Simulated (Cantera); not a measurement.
An adiabatic, constant-pressure homogeneous reactor starts with 2.72 % C2H4, 20.4 % O2, 76.8 % N2, equivalence ratio 0.40, at 1550 K and 1.70 bar.

Model: GRI-Mech 3.0 (53 species, 325 reactions), integrated in Cantera. GRI-Mech 3.0 was tuned for natural gas; its chemistry of ethylene as a main component is partial and can be far from experiment.

### Question
Predict: time of steepest temperature rise; temperature at 0.300 s; equilibrium temperature; x(O2) at 0.300 s; x(NO2) at 0.300 s; x(O) at 0.300 s; x(CO2) at 0.300 s.

### Answer
```json
{
 "time_of_steepest_temperature_rise": "23.2 µs",
 "temperature at 0.300 s": "2400 K",
 "equilibrium_temperature": "2400 K",
 "x(O2) at 0.300 s": "0.114 (gas-phase equilibrium 0.114)",
 "x(NO2) at 0.300 s": "1.32e-5 (gas-phase equilibrium 1.32e-5)",
 "x(O) at 0.300 s": "0.00226 (gas-phase equilibrium 0.00226)",
 "x(CO2) at 0.300 s": "0.0518 (gas-phase equilibrium 0.0518)"
}
```
